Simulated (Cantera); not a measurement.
Ignition delay

Mixture: C2H4 : O2 : N2 = 1 : 1.76 : 6.64 (molar parts), equivalence ratio 1.7, at 24000 Torr, adiabatic and at constant pressure. Ignition delay is the time to a rise of 400 K.

Computed with Cantera and GRI-Mech 3.0 (53 species, 325 reactions). GRI-Mech 3.0 was tuned for natural gas; its chemistry of ethylene as a main component is partial and can be far from experiment. The pressure lies above the range GRI-Mech 3.0 was tuned for (to about 10 atm).

```tsv
T0 (K)	delay (ms)
1175	1.38
1250	0.318
1325	0.0708
1400	0.0181
1475	0.00556
1550	0.00222
1625	0.00118
1700	0.000755
1775	0.000540
```

apparent activation energy between 1625 and 1775 K: 120 kJ/mol
